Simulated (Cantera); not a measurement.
Reactions in the system Cr-H-N

Standard-state values (1 bar) from the NASA 1993 polynomials, evaluated with Cantera. Values are per mole of reaction as written; species without (g) are pure solids or liquids, kept so even where they would boil at 1 bar.

2 CrN = Cr2N + N(g)

| T (K) | ΔH° (kJ) | ΔS° (J/K) | ΔG° (kJ) | log10 K |
|---|---|---|---|---|
| 300 | 581.7 | 143.7 | 538.6 | -93.78 |
| 450 | 580.6 | 140.5 | 517.4 | -60.05 |
| 550 | 580.5 | 140.3 | 503.3 | -47.80 |
| 650 | 580.5 | 140.3 | 489.3 | -39.32 |
| 750 | 580.6 | 140.5 | 475.3 | -33.10 |
| 850 | 580.8 | 140.7 | 461.2 | -28.34 |
| 950 | 581.2 | 141.1 | 447.1 | -24.58 |
| 1050 | 581.7 | 141.7 | 433.0 | -21.54 |
| 1150 | 582.4 | 142.3 | 418.8 | -19.02 |
| 1250 | 583.2 | 142.9 | 404.5 | -16.90 |
| 1350 | 584.1 | 143.7 | 390.2 | -15.10 |

2 Cr2N + 3 H2(g) = 4 Cr + 2 NH3(g)

| T (K) | ΔH° (kJ) | ΔS° (J/K) | ΔG° (kJ) | log10 K |
|---|---|---|---|---|
| 300 | 159.1 | -42.2 | 171.7 | -29.90 |
| 450 | 150.8 | -64.6 | 179.9 | -20.88 |
| 550 | 145.7 | -74.9 | 186.9 | -17.75 |
| 650 | 141.1 | -82.6 | 194.8 | -15.65 |
| 750 | 136.9 | -88.5 | 203.3 | -14.16 |
| 850 | 133.1 | -93.3 | 212.4 | -13.05 |
| 950 | 129.5 | -97.3 | 222.0 | -12.20 |
| 1050 | 126.4 | -100.5 | 231.8 | -11.53 |
| 1150 | 123.6 | -103.0 | 242.0 | -10.99 |
| 1250 | 121.3 | -104.9 | 252.4 | -10.55 |
| 1350 | 119.4 | -106.4 | 263.0 | -10.18 |
